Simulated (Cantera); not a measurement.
Input: 1 mol Ti(NMe2)4, 1.9 mol O2, 18 mol H2.

Equilibrium computed with Cantera from the NASA thermochemical tables; the gas is ideal and each condensed phase is pure. Candidate condensed phases: C, C6H6, C7H8, C8H18, H2O, Ti, TiC, TiN, TiO, TiO2, Ti2O3, Ti3O5, Ti4O7; 139 gas species. The feed counts by its element totals alone. Mutual solubility and eutectic melting of coexisting phases are not modelled. TiN, TiC: taken at fixed stoichiometry. Condensed phases not in the tables: Magnéli phases beyond Ti4O7, solid solutions among these carbides, nitrides and lower oxides. Kinetics and transport are ignored.

### Question
What condenses at these points (T in °C, P in Pa): (1002, 400); (1252, 16000); (1002, 2500); (1352, 100000); (1252, 400); (1352, 40000); (952, 16000); (1002, 40000)?

### Answer
| T (°C) | P in Pa | condensed phases | Ti condensed (%) |
|---|---|---|---|
| 1002 | 400 | C + TiN | 100.0 |
| 1252 | 16000 | C + TiC | 100.0 |
| 1002 | 2500 | C + TiN | 100.0 |
| 1352 | 100000 | C + TiC + TiN | 100.0 |
| 1252 | 400 | C + TiC | 100.0 |
| 1352 | 40000 | C + TiC | 100.0 |
| 952 | 16000 | C + TiN + Ti3O5 + Ti4O7 | 100.0 |
| 1002 | 40000 | C + TiN + Ti3O5 | 100.0 |
